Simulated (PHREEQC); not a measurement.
PHREEQC input (Pitzer model, pitzer.dat):

```
SOLUTION 1
  temp 25
  units mol/kgw
  pH 7 charge
  Br 0.7
  Li 0.8
  Cl 1.68
  Ba 0.79
END
```

Output:

```
Initial solution 1.

-----------------------------Solution composition------------------------------

	Elements           Molality       Moles

	Ba                7.900e-01   7.900e-01
	Br                7.000e-01   7.000e-01
	Cl                1.680e+00   1.680e+00
	Li                8.000e-01   8.000e-01

----------------------------Description of solution----------------------------

                                       pH  =   6.634      Charge balance
                                       pe  =   4.000
    Specific Conductance (µS/cm,  25°C)  = 115726
                        Density (g/cm³)  =   1.17412
                               Volume (L)  =   1.04720
                        Activity of water  =   0.925
                 Ionic strength (mol/kgw)  =   3.170e+00
                       Mass of water (kg)  =   1.000e+00
                 Total alkalinity (eq/kg)  =   1.034e-16
                       Temperature (°C)  =  25.00
                  Electrical balance (eq)  =   2.744e-12
 Percent error, 100*(Cat-|An|)/(Cat+|An|)  =   0.00
                               Iterations  =   7
                         Gamma iterations  =   4
                      Osmotic coefficient  =   1.09655
                         Density of water  =   0.99704
                                  Total H  = 1.110124e+02
                                  Total O  = 5.550622e+01

----------------------------Distribution of species----------------------------

                                                    MacInnes  MacInnes
                                MacInnes       Log       Log       Log    mole V
   Species          Molality    Activity  Molality  Activity     Gamma  cm³/mol

   OH-             1.535e-07   4.025e-08    -6.814    -7.395    -0.581      1.00
   H+              1.535e-07   2.325e-07    -6.814    -6.634     0.180      0.00
   H2O             5.551e+01   9.246e-01     1.744    -0.034     0.000     18.07
Ba            7.900e-01
   Ba+2            7.900e-01   3.211e-01    -0.102    -0.493    -0.391     -8.54
Br            7.000e-01
   Br-             7.000e-01   4.229e-01    -0.155    -0.374    -0.219     25.91
Cl            1.680e+00
   Cl-             1.680e+00   9.585e-01     0.225    -0.018    -0.244     19.59
Li            8.000e-01
   Li+             8.000e-01   1.062e+00    -0.097     0.026     0.123     -0.07

------------------------------Saturation indices-------------------------------

  Phase               SI** log IAP   log K(298 K,   1 atm)

  H2O(g)           -1.54     -0.03    1.50  H2O

**For a gas, SI = log10(fugacity). Fugacity = pressure * phi / 1 atm.
  For ideal gases, phi = 1.
```

This is a speciation only: nothing precipitates in the calculation. Rows of some solids may be left out of the saturation table. The pe isn't typed and stays at its default of 4, so the indices of metals, sulfur and redox gases mean little.
